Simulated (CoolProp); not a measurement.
A single-stage vapour-compression cycle with the fluid: evaporating at 285.15 K (dew point), condensing at 309.15 K (bubble point), superheat 10 K, subcooling 5 K, compressor efficiency 0.85, no pressure losses. The same conditions are run with several fluids, on thermodynamics alone (safety and materials aside).

Values from CoolProp's reference Helmholtz-energy equation of state of each fluid (CH2F2 (R32): Tillner-Roth 1997; isopentane: Lemmon 2006; R1234yf: Lemmon 2022; n-butane: Bücker 2006; R113: Marx 1992; c-C4F8 (RC318): Platzer 1990). The equations of Platzer and Polt are older, rougher fits.

| fluid | cooling COP | pressure ratio | discharge temperature (K) | refrigerating effect (kJ/kg) | volumetric capacity (kJ/m³) |
|---|---|---|---|---|---|
| CH2F2 (R32) | 8.66 | 1.91 | 341.0 | 273 | 8160 |
| isopentane | 9.65 | 2.35 | 317.1 | 329 | ? |
| R1234yf | 9.15 | 1.97 | 318.9 | 139 | ? |
| n-butane | 9.55 | 2.12 | 319.4 | 345 | 1370 |
| R113 | 9.69 | 2.60 | 318.9 | 144 | ? |
| c-C4F8 (RC318) | 9.30 | 2.17 | 311.9 | 96.7 | 1700 |

What belongs in the gaps?


- isopentane, volumetric capacity (kJ/m³): 561
- R1234yf, volumetric capacity (kJ/m³): 3390
- R113, volumetric capacity (kJ/m³): 292
